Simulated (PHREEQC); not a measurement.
0.18 g of hydrous ferric oxide (600 m²/g; 0.2 weak and 0.005 strong sites per Fe, Dzombak-Morel constants, diffuse double layer) in 1 kg of water with 0.005 mol/kgw of an inert sodium salt and 3e-06 mol/kgw CdCl2, at 25 °C; the pH is set by adding NaOH or the inert anion's acid. Oxygen alone is held at its pressure in air (log pO2 = -0.68). CO2 from the air is kept out. No solid was allowed to form.

The series has 17 steps of pH, from 4 to 12.

Equilibrium calculation in PHREEQC: ion-association model, wateq4f.dat.

Question: Near which pH is half of the Cd sorbed, and on which side is more sorbed?

Answer: Near pH 6.4, with more sorbed at higher pH.

Species that the database lacks are ignored.
